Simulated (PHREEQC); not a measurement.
0.97 g of hydrous ferric oxide (600 m²/g; 0.2 weak and 0.005 strong sites per Fe, Dzombak-Morel constants, diffuse double layer) in 1 kg of water with 0.1 mol/kgw of an inert sodium salt and 0.004 mol CuSO4 and 2e-05 mol ZnSO4, at 25 °C; the pH is set by adding NaOH or the inert anion's acid. O2 is buffered at 0.21 atm. CO2 from the air is kept out. Precipitation was switched off in this run.

All values are PHREEQC results (ion-association model, wateq4f.dat), not measurements.

Question: Predict S sorbed (%), Cu sorbed (%), Zn sorbed (%) at pH = 4, 6.5, 9.

Answer: 
```
pH   S sorbed (%)  Cu sorbed (%)  Zn sorbed (%)
---  ------------  -------------  -------------
4            21.9            2.1            0.0
6.5          10.9           44.3            0.3
9             1.9           33.6           64.8
```

Along this series the solution becomes supersaturated in solids that the run did not let form, among them Tenorite, Brochantite, Antlerite, Zincite(c). The database's constant for dissolved Cu(OH)2 is higher than later reviews accept. The oxide is taken as insoluble; below pH 4 it would dissolve.
